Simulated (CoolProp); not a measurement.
Vapour-liquid equilibrium of R134a (1) + CF3OCH3 (HFE-143m) (2) at 318.7 K; x and y are mole fractions of (1).

Values from CoolProp's multi-fluid Helmholtz-energy mixture model, Tillner-Roth 1994 and Akasaka 2012; pair parameters Bell 2016.

### Question
Give the bubble pressure and the first vapour's composition at x = 0.2, 0.5, 0.8. Is there an azeotrope?

### Answer
x = 0.2: 1050 kPa, y = 0.223; x = 0.5: 1105 kPa, y = 0.528; x = 0.8: 1151 kPa, y = 0.814. No azeotrope shows between x = 0.05 and 0.95.

The pair parameters rest on a limited set of measurements; away from them the model extrapolates.
